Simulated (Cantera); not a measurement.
A closed system holds: 1 mol Si2H6, a varied amount of N2O, held at 0.195 Torr.

Cantera equilibrium calculation (NASA polynomials, part measured and part estimated; ideal gas, pure solids and liquids). Candidate condensed phases: H2O, Si, SiO2, Si2N2O, Si3N4; 35 gas species. The feed counts by its element totals alone. Mutual solubility and eutectic melting of coexisting phases are not modelled. The tables hold silica as quartz up to 1696 K and as liquid above; real silica turns to tridymite and cristobalite and melts near 1996 K. Rates play no part.

Stable condensed phases, one row left out:

```
T in K \ n(N2O) in mol
         0.51 0.71 0.99  1.4  1.9  2.7  3.7
   1673     A    A    A    A    A    B    B
   1598     A    A    C    C    D    B    B
   1448     C    C    C    E    E    E    E
   1373     C    C    C    E    E    E    E
   1298     C    C    C    E    E    E    E
   1223     C    C    C    E    E    E    E
   1148     C    C    C    E    E    E    E
   1073     C    C    C    E    E    E    E
    998     C    C    C    E    E    E    E
    923     C    C    C    E    E    E    E
    848     C    C    C    E    E    E    E
    773     C    C    C    E    E    E    E
```

A: Si; B: SiO2; C: Si + Si2N2O; D: Si2N2O; E: SiO2 + Si2N2O.

Task: Give the row for 1523 K.

Result: 0.51: Si + Si2N2O; 0.71: Si + Si2N2O; 0.99: Si + Si2N2O; 1.4: Si2N2O; 1.9: Si2N2O; 2.7: SiO2; 3.7: SiO2.
